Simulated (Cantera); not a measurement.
Cantera with NASA thermochemical tables; ideal gases at 1 bar, condensed phases pure. Values are per mole of reaction as written; species without (g) are pure solids or liquids, kept so even where they would boil at 1 bar. TiN, TiO: taken at fixed stoichiometry.

Problem. Between 300 and 2750 K, where is each reaction favourable under standard conditions?
- TiO + Ti₃O₅ ⇌ 2 Ti₂O₃
- Ti₄O₇ + 3 N₂O(g) ⇌ 6 NO(g) + 4 TiO
- 2 N(g) + TiO ⇌ Ti + N₂O(g)

Solution. 
- TiO + Ti₃O₅ ⇌ 2 Ti₂O₃: ΔG° is -37 kJ at 300 K and 1 kJ at 2750 K; it changes sign between 2650 and 2750 K. ΔH° is -59 kJ and ΔS° -22 J/K at 2750 K.
- Ti₄O₇ + 3 N₂O(g) ⇌ 6 NO(g) + 4 TiO: ΔG° is 1373 kJ at 300 K and 104 kJ at 2750 K; it stays positive (K < 1). ΔH° is 1434 kJ and ΔS° 484 J/K at 2750 K.
- 2 N(g) + TiO ⇌ Ti + N₂O(g): ΔG° is -294 kJ at 300 K and -7 kJ at 2750 K; it stays negative (K > 1). ΔH° is -375 kJ and ΔS° -134 J/K at 2750 K.
